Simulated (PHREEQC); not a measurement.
Part of a PHREEQC output (ion-association model, phreeqc.dat) (species under 1e-09 mol/kgw left out):

```
Initial solution 1.

-----------------------------Solution composition------------------------------

	Elements           Molality       Moles

	Cl                1.600e+00   1.600e+00
	K                 2.640e-04   2.640e-04
	N(-3)             1.600e+00   1.600e+00
	P                 8.800e-05   8.800e-05

----------------------------Description of solution----------------------------

                                       pH  =   5.740      Charge balance
                                       pe  =   4.000
    Specific Conductance (µS/cm,  25°C)  = 136298
                        Density (g/cm³)  =   1.02080
                               Volume (L)  =   1.06348
                        Activity of water  =   0.946
                 Ionic strength (mol/kgw)  =   1.600e+00
                       Mass of water (kg)  =   1.000e+00
                 Total alkalinity (eq/kg)  =   1.760e-04
                       Temperature (°C)  =  25.00
                  Electrical balance (eq)  =  -3.122e-16
 Percent error, 100*(Cat-|An|)/(Cat+|An|)  =  -0.00
                               Iterations  =   8
                                  Total H  = 1.174124e+02
                                  Total O  = 5.550657e+01

----------------------------Distribution of species----------------------------

                                               Log       Log       Log    mole V
   Species          Molality    Activity  Molality  Activity     Gamma  cm³/mol

   H+              2.492e-06   1.821e-06    -5.603    -5.740    -0.136      0.00
   OH-             9.625e-09   5.254e-09    -8.017    -8.279    -0.263     -1.20
   H2O             5.551e+01   9.456e-01     1.744    -0.024     0.000     18.07
Cl            1.600e+00
   Cl-             1.600e+00   9.421e-01     0.204    -0.026    -0.230     19.17
K             2.640e-04
   K+              2.640e-04   1.523e-04    -3.578    -3.817    -0.239     10.14
N(-3)         1.600e+00
   NH4+            1.600e+00   7.720e-01     0.204    -0.112    -0.316     18.65
   NH3             1.671e-04   2.415e-04    -3.777    -3.617     0.160     24.42
P             8.800e-05
   H2PO4-          7.660e-05   4.846e-05    -4.116    -4.315    -0.199     36.19
   HPO4-2          1.139e-05   1.652e-06    -4.944    -5.782    -0.839     11.36
   H3PO4           8.990e-09   1.300e-08    -8.046    -7.886     0.160     47.41

------------------------------Saturation indices-------------------------------

  Phase               SI** log IAP   log K(298 K,   1 atm)

  H2(g)           -19.53    -22.63   -3.10  H2
  H2O(g)           -1.53     -0.02    1.50  H2O
  NH3(g)           -5.41     -3.62    1.80  NH3
  O2(g)           -44.28    -47.17   -2.89  O2
  Sylvite          -4.74     -3.84    0.90  KCl

**For a gas, SI = log10(fugacity). Fugacity = pressure * phi / 1 atm.
  For ideal gases, phi = 1.
```

Question: What share of the P does its main species hold, and what mean charge does dissolved P carry?

Answer: H2PO4- holds 87 % of the P; over all its species the charge per P is -1.13.

No solid was allowed to form. Caution: at this ionic strength the ion-association model is outside its range; a Pitzer model would be the better tool where its parameters exist. Rows of some solids may be left out of the saturation table. The pe isn't typed and stays at its default of 4, so the indices of metals, sulfur and redox gases mean little.
